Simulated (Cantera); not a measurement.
## Thermodynamics of thermal oxidation and active oxidation of silicon, feed Si + H₂O + H₂

Input: 1 mol Si, 0.04 mol H₂O, a varied amount of H₂, equilibrated at 548 Torr.

Cantera equilibrium calculation (NASA polynomials, part measured and part estimated; ideal gas, pure solids and liquids). Candidate condensed phases: H₂O, Si, SiO₂; 18 gas species. Mutual solubility and eutectic melting of coexisting phases are not modelled. The tables hold silica as quartz up to 1696 K and as liquid above; real silica turns to tridymite and cristobalite and melts near 1996 K. Gases not in the tables: Si(OH)₄. Rates play no part.

Stable condensed phases:

```
T in K \ n(H₂) in mol
         2.6 4.7 6.8 8.9  11  13  15  17  19  21  24  26
   2175    A   A   A   A   A   A   A   A   A   A   A   A
   2075    A   A   A   A   A   A   A   A   A   A   A   A
   1975    A   A   A   A   A   A   A   A   A   A   A   A
   1875    A   A   A   A   A   A   A   A   A   A   A   A
   1775    A   A   A   A   A   A   A   A   A   A   A   A
   1675    B   A   A   A   A   A   A   A   A   A   A   A
   1575    B   B   B   B   B   B   B   A   A   A   A   A
   1475    B   B   B   B   B   B   B   B   B   B   B   B
   1375    B   B   B   B   B   B   B   B   B   B   B   B
   1275    B   B   B   B   B   B   B   B   B   B   B   B
   1175    B   B   B   B   B   B   B   B   B   B   B   B
   1075    B   B   B   B   B   B   B   B   B   B   B   B
    975    B   B   B   B   B   B   B   B   B   B   B   B
```

A: Si; B: Si + SiO₂.
